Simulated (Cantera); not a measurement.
A Cantera script and its output.

```python
import numpy as np
import cantera as ct

gas = ct.Solution("gri30.yaml")
gas.TPX = 1325, 280000, {'C2H4': 0.0038, 'O2': 0.022, 'N2': 1}
reactor = ct.IdealGasConstPressureReactor(gas, energy="off", clone=False)
net = ct.ReactorNet([reactor])
net.rtol, net.atol = 1e-08, 1e-18
show = ['C2H4', 'O2', 'CH2', 'O', 'NO2', 'NO', 'HCN']
times = np.geomspace(4e-05, 7, 12)

steps = ct.SolutionArray(gas, extra=["t"])
rows = []
print(f"{'t/s':>10s}{'T/K':>9s}{'P/Pa':>11s}" + "".join(f"{s:>11s}" for s in show))
for t in times:
    while net.time < t:
        t_next = net.step()
        steps.append(gas.state, t=t_next)
    rows.append([np.interp(t, steps.t, y) for y in (steps.T, steps.P, *steps(*show).X.T)])
    print(f"{t:10.3e}{rows[-1][0]:9.1f}{rows[-1][1]:11.4g}" + "".join(f"{x:11.3e}" for x in rows[-1][2:]))
rate = np.gradient(steps.T, steps.t)
print("integrator steps:", len(steps.t))
if steps.T.max() > steps.T[0] + 200:
    print(f"time of steepest temperature rise: {steps.t[rate.argmax()]:.4e} s")
gas.TPX = 1325, 280000, {'C2H4': 0.0038, 'O2': 0.022, 'N2': 1}
gas.equilibrate("TP")
print(f"equilibrium (TP): T = {gas.T:.1f} K  " + "  ".join(f"{s} {gas[s].X[0]:.3e}" for s in show))
```

Result:

```
       t/s      T/K       P/Pa       C2H4         O2        CH2          O        NO2         NO        HCN
 4.000e-05   1325.0    2.8e+05  3.704e-03  2.145e-02  4.515e-15  2.307e-10  2.005e-24  3.891e-18  1.095e-19
 1.199e-04   1325.0    2.8e+05  3.695e-03  2.144e-02  5.278e-10  5.590e-07  3.958e-17  5.035e-14  9.145e-15
 3.592e-04   1325.0    2.8e+05  2.068e-07  1.319e-02  2.808e-08  3.395e-04  4.337e-10  2.025e-07  8.140e-08
 1.076e-03   1325.0    2.8e+05 -1.414e-19  1.169e-02  1.341e-14  1.169e-04  2.528e-09  4.642e-07  6.329e-09
 3.226e-03   1325.0    2.8e+05 -7.399e-18  1.077e-02  4.195e-20  3.649e-05  5.783e-09  5.456e-07  4.445e-10
 9.666e-03   1325.0    2.8e+05  7.553e-26  1.041e-02 -1.747e-21  6.710e-06  1.285e-08  5.821e-07  5.365e-11
 2.897e-02   1325.0    2.8e+05  1.772e-29  1.034e-02 -7.793e-23  9.169e-07  1.483e-08  5.979e-07  1.462e-11
 8.680e-02   1325.0    2.8e+05  2.970e-28  1.033e-02 -4.545e-21  1.379e-07  7.188e-09  6.113e-07  5.803e-12
 2.601e-01   1325.0    2.8e+05 -2.082e-28  1.033e-02 -1.626e-22  3.591e-08  3.101e-09  6.172e-07  2.152e-12
 7.795e-01   1325.0    2.8e+05 -6.275e-29  1.033e-02 -1.723e-23  1.797e-08  2.291e-09  6.183e-07  4.087e-13
 2.336e+00   1325.0    2.8e+05  7.853e-35  1.033e-02  2.336e-27  1.684e-08  2.246e-09  6.185e-07  2.227e-14
 7.000e+00   1325.0    2.8e+05  1.126e-36  1.033e-02  2.189e-27  1.684e-08  2.247e-09  6.189e-07  1.390e-14
integrator steps: 2128
equilibrium (TP): T = 1325.0 K  C2H4 5.139e-54  O2 1.028e-02  CH2 2.329e-37  O 1.679e-08  NO2 4.158e-07  NO 1.149e-04  HCN 5.058e-24
```

Computed with Cantera and GRI-Mech 3.0 (53 species, 325 reactions). GRI-Mech 3.0 was tuned for natural gas; its chemistry of ethylene as a main component is partial and can be far from experiment.
